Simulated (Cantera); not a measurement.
## Ignition delay

Mixture: C₂H₄ : O₂ : N₂ = 1 : 7.32 : 27.5 (molar parts), equivalence ratio 0.41, at 10.0 bar, adiabatic and at constant volume. Ignition delay is the time to a rise of 400 K.

Model: GRI-Mech 3.0 (53 species, 325 reactions), integrated in Cantera. GRI-Mech 3.0 was tuned for natural gas; its chemistry of ethylene as a main component is partial and can be far from experiment.

```csv
T0 (K),delay (ms)
1150,3.31
1200,0.972
1250,0.310
1300,0.106
1350,0.0396
1400,0.0185
1450,0.0109
1500,0.00739
```

- apparent activation energy between 1400 and 1500 K: 160 kJ/mol
